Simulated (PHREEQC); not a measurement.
Part of a PHREEQC output (ion-association model, wateq4f.dat) (species under 1e-09 mol/kgw left out):

```
Initial solution 1.

-----------------------------Solution composition------------------------------

	Elements           Molality       Moles

	Cl                1.167e+00   1.167e+00
	Cu(2)             5.600e-01   5.600e-01
	Fe(3)             4.900e-04   4.900e-04

----------------------------Description of solution----------------------------

                                       pH  =   1.470      Charge balance
                                       pe  =   4.000
                        Activity of water  =   0.974
                 Ionic strength (mol/kgw)  =   1.306e+00
                       Mass of water (kg)  =   1.000e+00
                 Total alkalinity (eq/kg)  =  -4.698e-02
                       Temperature (°C)  =  25.00
                  Electrical balance (eq)  =   1.745e-16
 Percent error, 100*(Cat-|An|)/(Cat+|An|)  =   0.00
                               Iterations  =  14
                                  Total H  = 1.110584e+02
                                  Total O  = 5.550622e+01

----------------------------Distribution of species----------------------------

                                               Log       Log       Log    mole V
   Species          Molality    Activity  Molality  Activity     Gamma  cm³/mol

   H+              4.600e-02   3.386e-02    -1.337    -1.470    -0.133      0.00
   H2O             5.551e+01   9.736e-01     1.744    -0.012     0.000     18.07
Cl            1.167e+00
   Cl-             9.448e-01   5.534e-01    -0.025    -0.257    -0.232     (0)
   CuCl+           1.764e-01   1.031e-01    -0.754    -0.987    -0.233     (0)
   CuCl2           2.269e-02   3.065e-02    -1.644    -1.514     0.131     (0)
   FeCl+2          3.016e-04   4.667e-05    -3.521    -4.331    -0.810     (0)
   FeCl2+          1.362e-04   1.154e-04    -3.866    -3.938    -0.072     (0)
   CuCl3-          1.029e-04   6.019e-05    -3.987    -4.220    -0.233     (0)
   FeCl3           4.726e-06   6.385e-06    -5.325    -5.195     0.131     (0)
   CuCl4-2         1.079e-06   1.669e-07    -5.967    -6.777    -0.810     (0)
Cu(2)         5.600e-01
   Cu+2            3.608e-01   6.925e-02    -0.443    -1.160    -0.717     (0)
   CuCl+           1.764e-01   1.031e-01    -0.754    -0.987    -0.233     (0)
   CuCl2           2.269e-02   3.065e-02    -1.644    -1.514     0.131     (0)
   CuCl3-          1.029e-04   6.019e-05    -3.987    -4.220    -0.233     (0)
   CuCl4-2         1.079e-06   1.669e-07    -5.967    -6.777    -0.810     (0)
   CuOH+           3.405e-08   1.991e-08    -7.468    -7.701    -0.233     (0)
Fe(3)         4.900e-04
   FeCl+2          3.016e-04   4.667e-05    -3.521    -4.331    -0.810     (0)
   FeCl2+          1.362e-04   1.154e-04    -3.866    -3.938    -0.072     (0)
   Fe+3            4.407e-05   2.793e-06    -4.356    -5.554    -1.198     (0)
   FeCl3           4.726e-06   6.385e-06    -5.325    -5.195     0.131     (0)
   FeOH+2          3.351e-06   5.185e-07    -5.475    -6.285    -0.810     (0)
   Fe(OH)2+        7.692e-09   4.937e-09    -8.114    -8.307    -0.193     (0)

------------------------------Saturation indices-------------------------------

  Phase               SI** log IAP   log K(298 K,   1 atm)

  Atacamite        -5.54      1.80    7.34  Cu2(OH)3Cl
  Cu(OH)2          -6.88      1.76    8.64  Cu(OH)2
  Fe(OH)2.7Cl.3     1.35     -1.69   -3.04  Fe(OH)2.7Cl0.3
  Fe(OH)3(a)       -6.07     -1.18    4.89  Fe(OH)3
  Goethite         -0.17     -1.17   -1.00  FeOOH
  H2(g)           -10.94    -14.09   -3.15  H2
  H2O(g)           -1.52     -0.01    1.51  H2O
  Hematite          1.69     -2.32   -4.01  Fe2O3
  Maghemite        -8.71     -2.32    6.39  Fe2O3
  Melanothallite   -5.40     -1.67    3.73  CuCl2
  O2(g)           -61.33    -64.22   -2.89  O2
  Tenorite         -5.85      1.77    7.62  CuO

**For a gas, SI = log10(fugacity). Fugacity = pressure * phi / 1 atm.
  For ideal gases, phi = 1.
```

Task: What share of the Cl does its main species hold, and what mean charge does dissolved Cl carry?

Result: Cl- holds 81 % of the Cl; over all its species the charge per Cl is -0.66.

Precipitation was switched off in this run. Examples of supersaturated solids here: Hematite (slow to form). Others may be too. The ionic strength is past about 0.7 mol/kgw, beyond the range of this activity model, so the values are rough. Rows of some solids may be left out of the saturation table. The pe isn't typed and stays at its default of 4, so the indices of metals, sulfur and redox gases mean little.
